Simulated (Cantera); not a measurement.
**Equilibrium for silicon carbide growth: SiHCl3 + CH4 + H2**

A closed system holds: 1 mol SiHCl3, a varied amount of CH4, 28 mol H2, held at 100 Torr.

Method: chemical equilibrium by Gibbs-energy minimisation in Cantera with the NASA 1993 tables (ideal gas, pure condensed phases). Candidate condensed phases: C, C6H6, C7H8, C8H18, Si, SiC; 109 gas species. Mutual solubility and eutectic melting of coexisting phases are not modelled. The tables' values for SiCl3 are old estimates. Equilibrium is a limit: real reactors are often held back by kinetics, nucleation or transport.

Stable condensed phases:

```
T in K \ n(CH4) in mol
         0.064  0.19  0.32  0.44  0.57   0.7  0.82  0.95   1.1   1.2
   1725      A     A     A     A     B     B     B     B     C     C
   1650      A     A     A     A     B     B     B     B     C     C
   1575      A     A     A     A     B     B     B     B     C     C
   1500      A     A     A     A     B     B     B     B     C     C
   1425      A     A     A     A     B     B     B     B     C     C
   1350      A     A     A     A     B     B     B     B     C     C
   1275      A     A     A     A     B     B     B     B     C     C
   1200      A     A     A     A     B     B     B     B     C     C
   1125      A     A     A     B     B     B     B     B     C     C
   1050      A     A     B     B     B     B     B     B     C     C
    975      A     A     B     B     B     B     B     B     B     C
    900      A     A     B     B     B     B     B     B     B     B
```

A: Si + SiC; B: SiC; C: C + SiC.
